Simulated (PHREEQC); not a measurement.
Part of a PHREEQC output (ion-association model, phreeqc.dat) (species under 1e-09 mol/kgw left out):

```
Initial solution 1.

-----------------------------Solution composition------------------------------

	Elements           Molality       Moles

	Cl                5.800e-04   5.800e-04
	N(-3)             7.400e-03   7.400e-03
	Na                5.458e-02   5.458e-02
	S(6)              5.400e-02   5.400e-02

----------------------------Description of solution----------------------------

                                       pH  =   1.773      Charge balance
                                       pe  =   4.000
    Specific Conductance (µS/cm,  39°C)  = 16595
                        Density (g/cm³)  =   0.99753
                               Volume (L)  =   1.00914
                        Activity of water  =   0.998
                 Ionic strength (mol/kgw)  =   1.041e-01
                       Mass of water (kg)  =   1.000e+00
                 Total alkalinity (eq/kg)  =  -4.660e-02
                       Temperature (°C)  =  39.00
                  Electrical balance (eq)  =  -3.335e-12
 Percent error, 100*(Cat-|An|)/(Cat+|An|)  =  -0.00
                               Iterations  =   9
                                  Total H  = 1.110886e+02
                                  Total O  = 5.572222e+01

----------------------------Distribution of species----------------------------

                                               Log       Log       Log    mole V
   Species          Molality    Activity  Molality  Activity     Gamma  cm³/mol

   H+              2.058e-02   1.688e-02    -1.687    -1.773    -0.086      0.00
   H2O             5.551e+01   9.977e-01     1.744    -0.001     0.000     18.15
Cl            5.800e-04
   Cl-             5.800e-04   4.401e-04    -3.237    -3.356    -0.120     18.59
N(-3)         7.400e-03
   NH4+            6.673e-03   4.910e-03    -2.176    -2.309    -0.133     18.47
   NH4SO4-         7.269e-04   5.626e-04    -3.139    -3.250    -0.111     41.47
Na            5.458e-02
   Na+             5.207e-02   4.051e-02    -1.283    -1.392    -0.109     -0.50
   NaSO4-          2.515e-03   1.965e-03    -2.600    -2.707    -0.107     15.85
S(6)          5.400e-02
   HSO4-           2.602e-02   2.014e-02    -1.585    -1.696    -0.111     41.27
   SO4-2           2.474e-02   8.894e-03    -1.607    -2.051    -0.444     16.98
   NaSO4-          2.515e-03   1.965e-03    -2.600    -2.707    -0.107     15.85
   NH4SO4-         7.269e-04   5.626e-04    -3.139    -3.250    -0.111     41.47

------------------------------Saturation indices-------------------------------

  Phase               SI** log IAP   log K(312 K,   1 atm)

  H2(g)           -11.63    -14.75   -3.13  H2
  H2O(g)           -1.16     -0.00    1.16  H2O
  Halite           -6.33     -4.75    1.58  NaCl
  NH3(g)          -10.89     -9.37    1.52  NH3
  O2(g)           -55.58    -58.56   -2.98  O2

**For a gas, SI = log10(fugacity). Fugacity = pressure * phi / 1 atm.
  For ideal gases, phi = 1.
```

Task: What share of the Na does its main species hold, and what mean charge does dissolved Na carry?

Result: Na+ holds 95 % of the Na; over all its species the charge per Na is 0.91.

This is a speciation only: nothing precipitates in the calculation. Species that the database lacks are ignored. Constants without temperature data keep their 25 °C values here. Rows of some solids may be left out of the saturation table. The pe isn't typed and stays at its default of 4, so the indices of metals, sulfur and redox gases mean little. Solids whose constants lack an enthalpy keep their 25 °C log K in the table.
